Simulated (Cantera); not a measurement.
Cantera run:

```python
import numpy as np
import cantera as ct

gas_names = """
    C CCL CCL2 CCL3 CCL4 CH CHCL CHCL3 CH2 CH2CL2 CH3 CH3CL CH4 C2 C2CL2 C2CL4 C2CL6 C2H C2HCL
    C2H2,acetylene C2H2,vinylidene C2H3,vinyl C2H4 C2H5 C2H6 C3 C3H3,propargyl C3H4,allene C3H4,propyne
    C3H4,cyclo- C3H5,allyl C3H6,propylene C3H6,cyclo- C3H7,n-propyl C3H7,i-propyl C3H8 C4 C4H2
    C4H4,1,3-cyclo- C4H6,butadiene C4H6,2-butyne C4H6,cyclo- C4H8,1-butene C4H8,cis2-buten
    C4H8,tr2-butene C4H8,isobutene C4H8,cyclo- C4H9,n-butyl C4H9,i-butyl C4H9,s-butyl C4H9,t-butyl
    C4H10,isobutane C4H10,n-butane C5 C5H6,1,3cyclo- C5H8,cyclo- C5H10,1-pentene C5H10,cyclo-
    C5H11,pentyl C5H11,t-pentyl C5H12,n-pentane C5H12,i-pentane CH3C(CH3)2CH3 C6H2 C6H5,phenyl C6H6
    C6H10,cyclo- C6H12,1-hexene C6H12,cyclo- C6H13,n-hexyl C7H7,benzyl C7H8 C7H14,1-heptene
    C7H15,n-heptyl C7H16,n-heptane C8H8,styrene C8H10,ethylbenz C8H16,1-octene C8H17,n-octyl
    C8H18,isooctane C8H18,n-octane C9H19,n-nonyl C10H8,naphthale C10H21,n-decyl C12H9,o-bipheny
    C12H10,bipheny CL CL2 H HCL H2 Si SiC SiC2 SiC4H12 SiCL SiCL2 SiCL3 SiCL4 SiH SiHCL3 SiH2 SiH2CL2
    SiH3 SiH3CL SiH4 Si2 Si2C Si3
""".split()
cond_names = """
    C(gr) C6H6(L) C7H8(L) C8H18(L),n-octa Si(cr) Si(L) SiC(b)
""".split()


def load(file, names, dense=False):
    # The tables refer to 1 bar. Condensed volumes are neglected.
    table = {s.name: s for s in ct.Species.list_from_file(file)}
    out = []
    for n in names:
        d = dict(table[n].input_data)
        d["thermo"] = dict(d["thermo"], **{"reference-pressure": 1e5})
        if dense:
            d["equation-of-state"] = {"model": "constant-volume", "density": "1e6 g/cm^3"}
        out.append(ct.Species.from_dict(d))
    return out


gas = ct.Solution(thermo="ideal-gas", species=load("nasa_gas.yaml", gas_names))
cond = {s.name: ct.Solution(thermo="fixed-stoichiometry", species=[s], name=s.name)
        for s in load("nasa_condensed.yaml", cond_names, dense=True)}
atoms = {
    'CCl4': {'C': 1, 'CL': 4},
    'Si': {'Si': 1},
    'H2': {'H': 2},
}
top_T = {'C(gr)': 4500, 'SiC(b)': 3050}  # K; cautious upper limits of use, not melting points


def equilibrate(T, P, feed):
    n = {}
    for name, mol in feed.items():
        for a, k in atoms[name].items():
            n[a] = n.get(a, 0.0) + k * mol
    gas.TPX = T, P, n
    mass = sum(n.values()) * gas.mean_molecular_weight
    gas.equilibrate("TP")
    valid = [c for c in cond.values() if c.min_temp <= T <= top_T.get(c.name, c.max_temp)]
    mix = ct.Mixture([(gas, mass / gas.mean_molecular_weight)] + [(c, 0.0) for c in valid])
    mix.T, mix.P = T, P
    mix.equilibrate("TP", solver="vcs", rtol=1e-11, max_steps=5000)
    return mix


results = []
feed = {'CCl4': 1, 'Si': 0.053, 'H2': 0.06}  # mol
T = 1125  # K
for P in [1, 10, 100, 1000, 10000, 100000]:
    mix = equilibrate(T, P, feed)
    results.append((T, P, feed, dict(zip(mix.species_names, mix.species_moles))))
    x = sorted(zip(gas.X, gas.species_names), reverse=True)
    print(f"T = {T:g} K  P = {P:g} Pa  gas = {mix.phase_moles(0):.4g} mol")
    print("   x: " + "  ".join(f"{s} {v:.3e}" for v, s in x if v > 0.0001))
    print("   condensed (mol): " + ("  ".join(f"{mix.phase(i).name} {mix.phase_moles(i):.4g}"
          for i in range(1, mix.n_phases) if mix.phase_moles(i) > 1e-12) or "none"))
```

Output:

```
T = 1125 K  P = 1 Pa  gas = 2.591 mol
   x: CL2 4.825e-01  CL 4.507e-01  HCL 4.632e-02  SiCL4 2.046e-02
   condensed (mol): C(gr) 1
T = 1125 K  P = 10 Pa  gas = 2.202 mol
   x: CL2 7.444e-01  CL 1.770e-01  HCL 5.450e-02  SiCL4 2.407e-02
   condensed (mol): C(gr) 1
T = 1125 K  P = 100 Pa  gas = 2.069 mol
   x: CL2 8.563e-01  CL 6.004e-02  HCL 5.800e-02  SiCL4 2.561e-02
   condensed (mol): C(gr) 1
T = 1125 K  P = 1000 Pa  gas = 2.027 mol
   x: CL2 8.952e-01  HCL 5.921e-02  SiCL4 2.615e-02  CL 1.941e-02
   condensed (mol): C(gr) 1
T = 1125 K  P = 10000 Pa  gas = 2.013 mol
   x: CL2 9.077e-01  HCL 5.962e-02  SiCL4 2.633e-02  CL 6.181e-03  CCL4 1.718e-04
   condensed (mol): C(gr) 0.9997
T = 1125 K  P = 100000 Pa  gas = 2.005 mol
   x: CL2 9.100e-01  HCL 5.984e-02  SiCL4 2.643e-02  CL 1.957e-03  CCL4 1.727e-03
   condensed (mol): C(gr) 0.9965
```

Method: chemical equilibrium by Gibbs-energy minimisation in Cantera with the NASA 1993 tables (ideal gas, pure condensed phases). Gases not in the tables: chlorinated aromatics.
